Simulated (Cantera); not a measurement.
What does this Cantera script print?

```python
import numpy as np
import cantera as ct

gas_names = """
    O2 CL2
""".split()
cond_names = """
    Mg(L) MgCL2(L) MgO(s)
""".split()


# ... load() reads the species with a 1 bar reference pressure and builds the phases ...
species = {s.name: s for s in load("nasa_gas.yaml", gas_names) + load("nasa_condensed.yaml", cond_names)}
T = 1100
g = {n: (s.thermo.h(T) - T * s.thermo.s(T)) / (ct.gas_constant * T * np.log(10)) for n, s in species.items()}
valid = cond_names  # the entries whose range holds T


def stable(la, lb):
    # potentials (over RT ln 10) of the two non-metals from log10 p(O2) and log10 p(CL2) in bar
    mu = {}
    mu["O"] = (g["O2"] + la) / 2
    mu["Cl"] = (g["CL2"] + lb) / 2
    cost = {}
    for n in valid:
        c = species[n].composition
        cost[n] = (g[n] - sum(c.get(e, 0) * m for e, m in mu.items())) / c["Mg"]
    return min(cost, key=cost.get)


results = []
for lb in [0, -3.3, -6.5, -9.8, -13.1, -16.4, -19.6, -22.9, -26.2, -29.5, -32.7, -36]:
    row = [stable(la, lb) for la in [-12, -11.4, -10.7, -10.1, -9.5, -8.8, -8.2, -7.6, -6.9, -6.3, -5.7, -5.1, -4.4, -3.8, -3.2, -2.5, -1.9, -1.3, -0.6, 0]]
    results.append(row)
    print(f"{lb:6.1f}  " + " ".join(f"{valid.index(n):x}" for n in row))
print("key: " + ", ".join(f"{i:x} {n}" for i, n in enumerate(valid)))
```

Result:

```
   0.0  1 1 1 1 1 1 1 1 1 1 1 1 1 1 1 1 1 1 2 2
  -3.3  1 1 1 1 1 1 1 1 2 2 2 2 2 2 2 2 2 2 2 2
  -6.5  2 2 2 2 2 2 2 2 2 2 2 2 2 2 2 2 2 2 2 2
  -9.8  2 2 2 2 2 2 2 2 2 2 2 2 2 2 2 2 2 2 2 2
 -13.1  2 2 2 2 2 2 2 2 2 2 2 2 2 2 2 2 2 2 2 2
 -16.4  2 2 2 2 2 2 2 2 2 2 2 2 2 2 2 2 2 2 2 2
 -19.6  2 2 2 2 2 2 2 2 2 2 2 2 2 2 2 2 2 2 2 2
 -22.9  2 2 2 2 2 2 2 2 2 2 2 2 2 2 2 2 2 2 2 2
 -26.2  2 2 2 2 2 2 2 2 2 2 2 2 2 2 2 2 2 2 2 2
 -29.5  2 2 2 2 2 2 2 2 2 2 2 2 2 2 2 2 2 2 2 2
 -32.7  2 2 2 2 2 2 2 2 2 2 2 2 2 2 2 2 2 2 2 2
 -36.0  2 2 2 2 2 2 2 2 2 2 2 2 2 2 2 2 2 2 2 2
key: 0 Mg(L), 1 MgCL2(L), 2 MgO(s)
```

Standard-state values (1 bar) from the NASA 1993 polynomials, evaluated with Cantera. Not in the tables: oxide halides.
